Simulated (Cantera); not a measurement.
A closed system holds: 1 mol CCl4, 0.58 mol Si, at 1.33 mbar.

These are equilibrium values from Cantera (NASA tables, ideal gas, pure condensed phases), not measurements of a reactor. Candidate condensed phases: C, Si, SiC; 24 gas species. The tables' values for SiCl3 are old estimates; treat these amounts as uncertain. Equilibrium is a limit: real reactors are often held back by kinetics, nucleation or transport.

log p: log10 of the partial pressure in bar; n: condensed amount in mol.

```csv
T (K),log p Cl,log p Cl2,log p SiCl4,log p SiCl3,log p SiCl2,log p C2Cl2,n C(graphite)
1148,-4.14,-3.14,-3.28,-9.07,-13.83,-10.45,1.000
1198,[?],-3.16,-3.28,-8.56,[?],[?],1.000
1248,-3.71,-3.20,-3.30,-8.09,-12.02,-9.73,1.000
1298,[?],-3.25,-3.31,-7.65,[?],[?],1.000
1348,-3.39,-3.33,-3.34,-7.23,-10.42,-9.20,1.000
1398,-3.27,-3.44,-3.36,-6.83,-9.67,-9.02,1.000
1448,-3.18,-3.58,-3.39,-6.44,-8.94,-8.88,1.000
1498,-3.11,-3.75,-3.41,-6.06,-8.21,-8.80,1.000
1548,-3.07,-3.95,-3.43,-5.69,-7.49,-8.75,1.000
```

Q: Some entries are withheld; supply them.

A: 
- 1198, log p Cl: -3.91
- 1198, log p SiCl2: -12.89
- 1198, log p C2Cl2: -10.07
- 1298, log p Cl: -3.54
- 1298, log p SiCl2: -11.20
- 1298, log p C2Cl2: -9.44
